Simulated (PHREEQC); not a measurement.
Solution (20 °C and 300 atm): 0.047 mol (NH4)2HPO4 and 0.1 mol (CH3)4NCl per kg of water. Closed to the air; pH follows from the charge balance.

Model: ion-association model, phreeqc.dat, run in PHREEQC.

```
Item                       Value
-----------------  -------------
pH                          8.00
ionic strength     0.237 mol/kgw
activity of water          0.994
total alkalinity     47.0 meq/kg
```

```
species   molality  activity   log γ
--------  --------  --------  ------
Cl-          0.100    0.0708  -0.150
(CH3)4N+     0.100    0.0711  -0.148
NH4+        0.0919    0.0616  -0.174
HPO4-2      0.0448    0.0129  -0.540
H2PO4-     0.00216   0.00160  -0.130
NH3        0.00214   0.00226   0.024
PO4-3      1.56e-5   7.23e-7  -1.334
OH-        1.24e-6   8.68e-7  -0.156
H+         1.27e-8   1.01e-8  -0.100
H3PO4      1.81e-9   1.91e-9   0.024
```

Precipitation was switched off in this run. Under pressure, the constants of complexes without a molar volume in the database are unreliable. (CH3)4N+ isn't in the database: it is added as a free cation with an ion size of 4 Å.
